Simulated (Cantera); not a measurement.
A closed system holds: 1 mol Ti(NMe2)4, 0.41 mol C3H8, 130 mol H2, equilibrated at 0.100 bar.

These are equilibrium values from Cantera (NASA tables, ideal gas, pure condensed phases), not measurements of a reactor. Candidate condensed phases: C, C6H6, C7H8, C8H18, Ti, TiC, TiN; 93 gas species. The feed counts by its element totals alone. TiN, TiC: taken at fixed stoichiometry. Condensed phases not in the tables: solid solutions among these carbides, nitrides and lower oxides. Rates play no part.

log p: log10 of the partial pressure in bar; n: condensed amount in mol.

```
T (K)  log p H2  log p N2  log p CH4  log p H  log p HCN  n C(graphite)  n TiN(s)  n TiC(s)
-----  --------  --------  ---------  -------  ---------  -------------  --------  --------
1173      -1.01     -2.99      -3.72    -7.43      -6.26           8.95      1.00         0
1223      -1.01     -2.99      -3.89    -7.02      -6.01           9.04      1.00         0
1273      -1.00     -2.99          …        …          …           9.09      1.00         0
1323      -1.00     -2.99          …        …          …           9.13      1.00         0
1373      -1.00     -2.99      -4.31    -5.98      -5.40           9.15      1.00         0
1423      -1.01     -2.86      -4.43    -5.68      -5.16           8.16         0      1.00
1473      -1.01     -2.86      -4.54    -5.40      -5.00           8.17         0      1.00
1523      -1.01     -2.86      -4.65    -5.14      -4.84           8.17         0      1.00
1573      -1.01     -2.87      -4.75    -4.89      -4.70           8.17         0      1.00
1623      -1.01     -2.87      -4.84    -4.66      -4.56           8.16         0      1.00
1673      -1.01     -2.87      -4.93    -4.45      -4.44           8.14         0      1.00
1723      -1.01     -2.87      -5.01    -4.24      -4.32           8.12         0      1.00
1773      -1.01     -2.87      -5.09    -4.05      -4.21           8.08         0      1.00
1823      -1.01     -2.88      -5.16    -3.87      -4.11           8.04         0      1.00
```

Task: What belongs in the gaps?

Result: 
- 1323, log p CH4: -4.18
- 1323, log p H: -6.30
- 1323, log p HCN: -5.59
- 1273, log p CH4: -4.04
- 1273, log p H: -6.65
- 1273, log p HCN: -5.79
